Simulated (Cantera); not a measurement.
# Thermodynamics of titanium nitride, carbide and oxide coatings, feed Ti(OiPr)4 + CH4 + N2

Input: 1 mol Ti(OiPr)4, 3.9 mol CH4, 240 mol N2, equilibrated at 10000 Pa.

Method: chemical equilibrium by Gibbs-energy minimisation in Cantera with the NASA 1993 tables (ideal gas, pure condensed phases). Candidate condensed phases: C, C6H6, C7H8, C8H18, H2O, Ti, TiC, TiN, TiO, TiO2, Ti2O3, Ti3O5, Ti4O7; 139 gas species. The feed counts by its element totals alone. TiN, TiC: taken at fixed stoichiometry. Condensed phases not in the tables: solid solutions among these carbides, nitrides and lower oxides. Equilibrium is a limit: real reactors are often held back by kinetics, nucleation or transport.

From 1573 K to 1623 K the condensed part is C(graphite) + TiN(s). From 1673 K to 2223 K the condensed part is C(graphite) + TiC(s).

| T (K) | log p N2 | log p H2 | log p CO | log p HCN | n C(graphite) | n TiN(s) | n TiC(s) |
|---|---|---|---|---|---|---|---|
| 1573 | -1.04 | -2.09 | -2.82 | -4.33 | 11.8 | 1.00 | 0 |
| 1623 | -1.04 | -2.09 | -2.82 | -4.19 | 11.7 | 1.00 | 0 |
| 1673 | -1.04 | -2.09 | -2.82 | -4.07 | 10.7 | 0 | 1.00 |
| 1723 | -1.04 | -2.09 | -2.82 | -3.95 | 10.6 | 0 | 1.00 |
| 1773 | -1.04 | -2.09 | -2.82 | -3.84 | 10.5 | 0 | 1.00 |
| 1823 | -1.04 | -2.09 | -2.82 | -3.73 | 10.4 | 0 | 1.00 |
| 1873 | -1.05 | -2.09 | -2.82 | -3.63 | 10.2 | 0 | 1.00 |
| 1923 | -1.05 | -2.10 | -2.82 | -3.54 | 10.1 | 0 | 1.00 |
| 1973 | -1.05 | -2.10 | -2.82 | -3.45 | 9.88 | 0 | 1.000 |
| 2023 | -1.05 | -2.10 | -2.82 | -3.37 | 9.65 | 0 | 1.000 |
| 2073 | -1.05 | -2.11 | -2.82 | -3.29 | 9.39 | 0 | 1.000 |
| 2123 | -1.05 | -2.11 | -2.82 | -3.21 | 9.09 | 0 | 1.000 |
| 2173 | -1.05 | -2.12 | -2.82 | -3.14 | 8.74 | 0 | 1.000 |
| 2223 | -1.05 | -2.13 | -2.82 | -3.08 | 8.36 | 0 | 1.000 |
log p: log10 of the partial pressure in bar; n: condensed amount in mol.
